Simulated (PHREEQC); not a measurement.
0.01 mol of Barite (BaSO4) is brought to equilibrium with 1 kg of water holding 0.03 mol NaCl, at 50 °C, the pH being set by adding NaOH or HCl. Oxygen is held at 0.21 atm. No CO2 enters from the air. The run lets Barite, Mirabilite precipitate or redissolve, and no other solid.

Model: ion-association model, wateq4f.dat, run in PHREEQC.

```csv
pH,dissolved Ba (mol/kgw),dissolved S (mol/kgw),NaSO4- (mol/kgw),HSO4- (mol/kgw)
3,3.12e-5,3.12e-5,2.29e-6,2.77e-6
3.75,2.98e-5,2.98e-5,2.38e-6,5.11e-7
4.5,2.96e-5,2.96e-5,2.40e-6,9.15e-8
5.25,2.95e-5,2.95e-5,2.40e-6,1.63e-8
6,2.95e-5,2.95e-5,2.40e-6,2.90e-9
6.75,2.95e-5,2.95e-5,2.40e-6,5.16e-10
7.5,2.95e-5,2.95e-5,2.40e-6,9.17e-11
8.25,2.95e-5,2.95e-5,2.40e-6,1.63e-11
9,2.95e-5,2.95e-5,2.41e-6,2.90e-12
9.75,2.96e-5,2.96e-5,2.43e-6,5.16e-13
10.5,3.01e-5,3.01e-5,2.56e-6,9.19e-14
11.25,3.26e-5,3.26e-5,3.29e-6,1.65e-14
12,4.49e-5,4.49e-5,7.65e-6,0
```

Species that the database lacks are ignored. At this temperature some constants are extrapolated from 25 °C, and those without enthalpy data are left unchanged.
